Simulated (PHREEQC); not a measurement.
Predominance of Ag at 25 °C: total Ag 2e-06 mol/kgw, in an inert sodium salt; pH is set by adding NaOH or an inert acid, and the ionic strength runs from 0.0010 to 0.14 mol/kgw over the map. No CO2 enters from the air. The second axis is pe, inside the stability field of water, with full redox equilibrium. Only these solids could form: Ag2O, AgMetal.  Each point names the form that holds most of the Ag.

The numbers come from PHREEQC with the ion-association model, wateq4f.dat.

Question: Which form predominates at each of these points? (1) pH 1, pe 15 (Eh 0.89 V); (2) pH 2, pe 10 (Eh 0.59 V); (3) pH 6, pe 3 (Eh 0.18 V); (4) pH 8, pe -5 (Eh -0.30 V).

Answer: (1) Ag+; (2) Ag+; (3) AgMetal (solid); (4) AgMetal (solid).

Phases and species missing from the database can't appear, and slow reactions may keep a real system off this map.
